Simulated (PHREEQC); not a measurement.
## Spent oxide etchant: speciation

Dissolve 0.014 mol HF, 0.0085 mol (NH4)2SiF6 and 0.00045 mol H2SO4 per kg of water at 25 °C. It is in equilibrium with CO2 at log p = -3.5 (atm). Otherwise closed; pH follows from the charge balance.

Computed with PHREEQC (ion-association model, wateq4f.dat).

Question: Give the saturation index SI = log(IAP/K) of SiO2(a) (SiO2), Chalcedony (SiO2), before anything precipitates. Which could form?

Answer: SiO2(a) -3.92; Chalcedony -3.08. All of them are undersaturated. (pH 2.50.)

SiF6-2 is the database's only silicon fluoride.
